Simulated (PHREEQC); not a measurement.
Predominance of Mn at 25 °C: total Mn 3e-06 mol/kgw, F 0.0066, in an inert sodium salt; pH is set by adding NaOH or an inert acid, and the ionic strength runs from 0.12 to 0.26 mol/kgw over the map. No CO2 enters from the air. The second axis is pe, inside the stability field of water, with full redox equilibrium. The run lets Pyrochroite, Pyrolusite, Manganite, Hausmannite, Bixbyite precipitate or redissolve, and no other solid.  Each point names the form that holds most of the Mn.

Equilibrium calculation in PHREEQC: ion-association model, wateq4f.dat.

Task: Which form predominates at each of these points? (1) pH 13, pe -9 (Eh -0.53 V); (2) pH 12, pe -10 (Eh -0.59 V); (3) pH 2, pe 3 (Eh 0.18 V); (4) pH 13, pe 0 (Eh 0.00 V); (5) pH 13, pe 7 (Eh 0.41 V); (6) pH 11, pe 2 (Eh 0.12 V); (7) pH 11, pe 8 (Eh 0.47 V).

Result: (1) Pyrochroite (solid); (2) Pyrochroite (solid); (3) Mn+2; (4) Hausmannite (solid); (5) Pyrolusite (solid); (6) Hausmannite (solid); (7) Pyrolusite (solid).

Phases and species missing from the database can't appear, and slow reactions may keep a real system off this map.
